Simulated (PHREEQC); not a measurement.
Make-up at 20 °C: 1.2 mmol/kgw SrCl2, 11 mmol/kgw Na2SO4 and 34 mmol/kgw MgSO4. Closed to the air; pH follows from the charge balance.

Equilibrium calculation in PHREEQC: ion-association model, phreeqc.dat.

No solid was allowed to form.

Order these S species by the share of S that they hold, largest first: MgSO4, NaSO4-, SrSO4, SO4-2.

SO4-2 (62 %), MgSO4 (34 %), NaSO4- (2.3 %), SrSO4 (1.1 %)

The ionic strength is 0.107 mol/kgw. Examples of supersaturated solids here: Celestite. Others may be too.
